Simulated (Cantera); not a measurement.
A Cantera script and its output.

```python
import numpy as np
import cantera as ct

gas = ct.Solution("gri30.yaml")
gas.TPX = 1373, 350000, {'C2H6': 0.0057, 'O2': 0.0057, 'N2': 1}
inlet = ct.Reservoir(gas, clone=True)

reactor = ct.IdealGasConstPressureReactor(gas, energy="off", clone=False)
exhaust = ct.Reservoir(gas, clone=True)
tau = [0.68, 0.34, 0.17, 0.083, 0.041, 0.02, 0.01, 0.005, 0.0025][0]
for a, b in ((inlet, reactor), (reactor, exhaust)):
    ct.MassFlowController(a, b, mdot=lambda t: reactor.mass / tau)
net = ct.ReactorNet([reactor])
show = ['C2H6', 'O2', 'HCN', 'C2H', 'CO2']

rows = []
print(f"{'tau/s':>10s}{'T/K':>9s}" + "".join(f"{s:>11s}" for s in show))
for tau in [0.68, 0.34, 0.17, 0.083, 0.041, 0.02, 0.01, 0.005, 0.0025]:
    net.initial_time = 0.0
    net.advance(30 * tau)
    before = gas.X
    net.advance(40 * tau)
    drift = np.max(np.abs(gas.X - before) / (gas.X + 1e-9))
    rows.append([gas.T, *gas[show].X, drift])
    print(f"{tau:10.3e}{gas.T:9.1f}" + "".join(f"{x:11.3e}" for x in gas[show].X))
```

Output:

```
     tau/s      T/K       C2H6         O2        HCN        C2H        CO2
 6.800e-01   1373.0  2.948e-05  2.398e-04  1.116e-07  3.423e-10  7.393e-04
 3.400e-01   1373.0  4.165e-05  3.183e-04  1.324e-07  4.903e-10  6.554e-04
 1.700e-01   1373.0  5.902e-05  4.220e-04  1.562e-07  6.982e-10  5.797e-04
 8.300e-02   1373.0  8.549e-05  5.662e-04  1.805e-07  9.937e-10  5.103e-04
 4.100e-02   1373.0  1.251e-04  7.601e-04  1.975e-07  1.379e-09  4.491e-04
 2.000e-02   1373.0  1.882e-04  1.033e-03  1.987e-07  1.870e-09  3.897e-04
 1.000e-02   1373.0  2.854e-04  1.396e-03  1.783e-07  2.416e-09  3.290e-04
 5.000e-03   1373.0  4.427e-04  1.892e-03  1.378e-07  2.954e-09  2.601e-04
 2.500e-03   1373.0  7.028e-04  2.549e-03  8.800e-08  3.300e-09  1.828e-04
```

Cantera simulation using GRI-Mech 3.0 (53 species, 325 reactions); the numbers are that mechanism's predictions, not measurements.
